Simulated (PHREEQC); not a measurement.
Model water analysis in mg/kgw, 62 °C, pH 8.49, pe 1.2:

| constituent | mg/kgw |
|---|---|
| Na | 44.4 |
| K | 2.89 |
| Ca | 2.36 |
| Mg | 46 |
| Cl | 95.9 |
| S(6) as SO4 | 71.7 |
| Alkalinity as HCO3 | 101 |
| Ba | 0.481 |
| Si as SiO2 | 0.345 |
| Mn(2) | 0.0529 |
| Fe(2) | 0.31 |
| F | 0.0561 |

Valence states are taken as typed.

Equilibrium calculation in PHREEQC: ion-association model, wateq4f.dat.

This is a speciation only: nothing precipitates in the calculation.

Q: Estimate the ionic strength, charge-balance error.

A: ionic strength 0.00748 mol/kgw; charge-balance error 0.7 %.

Q: In which forms is Ca present?

A: Ca+2 85 %, CaCO3 7.7 %, CaSO4 5.7 %, CaHCO3+ 1.4 % of the Ca.

Examples of supersaturated solids here: Siderite, Barite. Others may be too. Away from 25 °C the constants follow the database's enthalpies or fits; those with neither stay at their 25 °C values. SiF6-2 is the database's only silicon fluoride. Fluoro complexes past AlF4- and FeF3 are missing from the database.
